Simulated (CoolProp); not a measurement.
The fluid at 298.15 K and 0.893 MPa expands adiabatically to 0.066 MPa with isentropic efficiency 1. The same conditions are run with several fluids, on thermodynamics alone (safety and materials aside).

Values from CoolProp's reference Helmholtz-energy equation of state of each fluid (CH2F2 (R32): Tillner-Roth 1997; CHF3 (R23): Penoncello 2003; ethylene: Smukala 2000; ethane: Bücker 2006).

Problem. Rank CH2F2 (R32), CHF3 (R23), ethylene, ethane by work (kJ/kg), highest first.

Solution. ethylene (169), ethane (164), CH2F2 (R32) (90.6), CHF3 (R23) (69.7)

| fluid | final temperature (K) | final phase | final density (kg/m³) |
|---|---|---|---|
| CH2F2 (R32) | 213.4 | two-phase, vapour fraction 0.894 | 2.24 |
| CHF3 (R23) | 184.0 | two-phase, vapour fraction 0.994 | 3.14 |
| ethylene | 164.3 | gas | 1.39 |
| ethane | 182.3 | gas | 1.34 |
